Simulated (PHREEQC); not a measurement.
Solution (25 °C): 69 mmol/kgw HF, 0.13 mmol/kgw NH4F, 25 mmol/kgw (NH4)2SiF6 and 1.5 mmol/kgw H3PO4. It is in equilibrium with CO2 at log p = -3.5 (atm). Otherwise closed; pH follows from the charge balance.

Computed with PHREEQC (ion-association model, phreeqc.dat).

This is a speciation only: nothing precipitates in the calculation.

Q: Estimate the pH.

A: pH 2.12.

Q: In which forms is P present?

A: H2PO4- 53 %, H3PO4 47 % of the P.

SiF6-2 is the database's only silicon fluoride.
